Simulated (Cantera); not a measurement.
A freely propagating, adiabatic, planar premixed flame of CH₄ : C₂H₆ : C₃H₈ : O₂ : N₂ = 1 : 0.17 : 0.087 : 3.74 : 14.1 (molar parts), equivalence ratio 0.81, unburnt at 675 K and 0.701 atm; mixture-averaged transport, grid criteria slope 0.08 and curve 0.16, no radiation.

Model: GRI-Mech 3.0 (53 species, 325 reactions), integrated in Cantera. Burning velocities carry a grid error of a few per cent, more on coarse grids.

Question: What does this change do: N2 14.1 to 18 parts?

Answer: 
```json
[
 {"quantity": "laminar burning velocity", "before": "162 cm/s", "after": "112 cm/s"},
 {"quantity": "thermal thickness", "before": "0.430 mm", "after": "0.556 mm"},
 {"quantity": "peak x(CH₂CO)", "before": "0.000404", "after": "0.000303"},
 {"quantity": "peak x(H₂O₂)", "before": "1.53e-5", "after": "1.63e-5"},
 {"quantity": "peak x(C₂H₄)", "before": "0.00235", "after": "0.00195"}
]
```
